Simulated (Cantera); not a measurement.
Source: NASA polynomial tables (part measured, part estimated), evaluated in Cantera. Values are per mole of reaction as written; species without (g) are pure solids or liquids, kept so even where they would boil at 1 bar. VN, VO: taken at fixed stoichiometry.

### Question
Between 1025 and 1775 K, where is each reaction favourable under standard conditions?
- NO₂(g) + VO → 3 O(g) + VN

### Answer
- NO₂(g) + VO → 3 O(g) + VN: ΔG° is 673 kJ at 1025 K and 480 kJ at 1775 K; it stays positive (K < 1). ΔH° is 934 kJ and ΔS° 256 J/K at 1775 K.
